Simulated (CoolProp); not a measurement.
The fluid at 298.15 K and 12.5 MPa flows at 3.4 m/s in a round tube of 6 mm bore and 45 µm roughness, fully developed (64/Re and Nu = 3.66 if laminar; Colebrook and Gnielinski if turbulent). The same conditions are run with several fluids, on thermodynamics alone (safety and materials aside).

The numbers come from the reference Helmholtz-energy equation of state of each fluid (water: Wagner 2002; R236FA: Pan 2012; m-xylene: Zhou 2012; R1234ze(E): Thol 2016; R124: de Vries 1995) in CoolProp.

```json
[
 {"fluid": "water", "Reynolds number": "23000", "Darcy friction factor": "0.0374", "pressure drop (Pa/m)": "36100", "heat-transfer coefficient (W/(m² K))": "21100", "mass flow (kg/h)": "347"},
 {"fluid": "R236FA", "Reynolds number": "81700", "Darcy friction factor": "0.0353", "pressure drop (Pa/m)": "48100", "heat-transfer coefficient (W/(m² K))": "9180", "mass flow (kg/h)": "489"},
 {"fluid": "m-xylene", "Reynolds number": "27600", "Darcy friction factor": "0.0369", "pressure drop (Pa/m)": "30900", "heat-transfer coefficient (W/(m² K))": "6160", "mass flow (kg/h)": "301"},
 {"fluid": "R1234ze(E)", "Reynolds number": "106000", "Darcy friction factor": "0.0351", "pressure drop (Pa/m)": "41100", "heat-transfer coefficient (W/(m² K))": "10800", "mass flow (kg/h)": "420"},
 {"fluid": "R124", "Reynolds number": "93700", "Darcy friction factor": "0.0352", "pressure drop (Pa/m)": "47800", "heat-transfer coefficient (W/(m² K))": "9430", "mass flow (kg/h)": "488"}
]
```

Transport values come from each fluid's own correlations; those of R236FA, R1234ze(E), R124 are estimates that may be off by 10 % or more.
